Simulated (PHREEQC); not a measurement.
Dissolve 0.055 mol/kgw H2SO4 and 5.7e-05 mol/kgw H4SiO4 at 25 °C. Closed to the air; pH follows from the charge balance.

Equilibrium calculation in PHREEQC: ion-association model, phreeqc.dat.

Give the saturation index SI = log(IAP/K) of Chalcedony (SiO2), SiO2(a) (SiO2), Quartz (SiO2), before anything precipitates. Which could form?

Chalcedony -0.68; SiO2(a) -1.52; Quartz -0.25. All of them are undersaturated. (pH 1.24.)
